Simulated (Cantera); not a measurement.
Source: NASA polynomial tables (part measured, part estimated), evaluated in Cantera. Values are per mole of reaction as written; species without (g) are pure solids or liquids, kept so even where they would boil at 1 bar.

2 B2O3(g) + 3 N(g) = 3 NO2(g) + 4 B

```
T (K)  ΔH° (kJ)  ΔS° (J/K)  ΔG° (kJ)  log10 K
-----  --------  ---------  --------  -------
1250        [?]        [?]       [?]      [?]
1350      351.9     -299.6     756.3   -29.26
1450      353.1     -298.8     786.3   -28.32
1550      354.4     -297.9     816.1   -27.50
1650      355.9     -296.9     845.8   -26.78
1750      357.5     -296.0     875.5   -26.13
1850        [?]        [?]       [?]      [?]
1950      361.3     -293.9     934.5   -25.03
2050      363.5     -292.8     963.8   -24.56
2150        [?]        [?]       [?]      [?]
2250      368.3     -290.6    1022.1   -23.73
```

**Question.** Complete the blanks.

**Answer.** 
- 1250, ΔH° (kJ): 350.9
- 1250, ΔS° (J/K): -300.4
- 1250, ΔG° (kJ): 726.3
- 1250, log10 K: -30.35
- 1850, ΔH° (kJ): 359.4
- 1850, ΔS° (J/K): -294.9
- 1850, ΔG° (kJ): 905.0
- 1850, log10 K: -25.55
- 2150, ΔH° (kJ): 365.8
- 2150, ΔS° (J/K): -291.7
- 2150, ΔG° (kJ): 993.0
- 2150, log10 K: -24.13
